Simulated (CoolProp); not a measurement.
The fluid at 405.78 K and 17.6 MPa flows at 1.6 m/s in a round tube of 100 mm bore and 0.25 µm roughness, fully developed (64/Re and Nu = 3.66 if laminar; Colebrook and Gnielinski if turbulent). The same conditions are run with several fluids, on thermodynamics alone (safety and materials aside).

Computed with CoolProp (reference Helmholtz-energy equation of state of each fluid (ethanol: Schroeder 2014; n-nonane: Lemmon 2006; n-dodecane: Lemmon 2004; n-octane: Beckmüller 2019; toluene: Lemmon 2006)).

```tsv
fluid	Reynolds number	Darcy friction factor	pressure drop (Pa/m)	heat-transfer coefficient (W/(m² K))	mass flow (kg/h)
ethanol	440000	0.0135	122	3050	31800
n-nonane	358000	0.0140	117	2000	29500
n-dodecane	233000	0.0152	134	1770	31100
n-octane	430000	0.0136	110	2070	28700
toluene	500000	0.0132	132	2190	35300
```

Transport values come from each fluid's own correlations.
